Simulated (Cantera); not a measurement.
Feed: 1 mol Si2H6, a varied amount of N2O, 0.15 mol H2, at 6.40 mbar.

Cantera equilibrium calculation (NASA polynomials, part measured and part estimated; ideal gas, pure solids and liquids). Candidate condensed phases: H2O, Si, SiO2, Si2N2O, Si3N4; 35 gas species. The feed counts by its element totals alone. Mutual solubility and eutectic melting of coexisting phases are not modelled. The tables hold silica as quartz up to 1696 K and as liquid above; real silica turns to tridymite and cristobalite and melts near 1996 K. Equilibrium is a limit: real reactors are often held back by kinetics, nucleation or transport.

What condenses at these points (T in K, n(N2O) in mol): (2073, 1.9); (873, 19); (1673, 1.1); (1373, 2.5); (1573, 0.8); (1373, 1.9); (873, 2.5); (1873, 1.1)?


| T (K) | n(N2O) in mol | condensed phases | Si condensed (%) |
|---|---|---|---|
| 2073 | 1.9 | gas only | 0.0 |
| 873 | 19 | SiO2 | 100.0 |
| 1673 | 1.1 | Si2N2O | 90.0 |
| 1373 | 2.5 | SiO2 + Si2N2O | 100.0 |
| 1573 | 0.8 | Si + Si2N2O | 99.3 |
| 1373 | 1.9 | SiO2 + Si2N2O | 100.0 |
| 873 | 2.5 | SiO2 + Si2N2O | 100.0 |
| 1873 | 1.1 | Si | 44.6 |
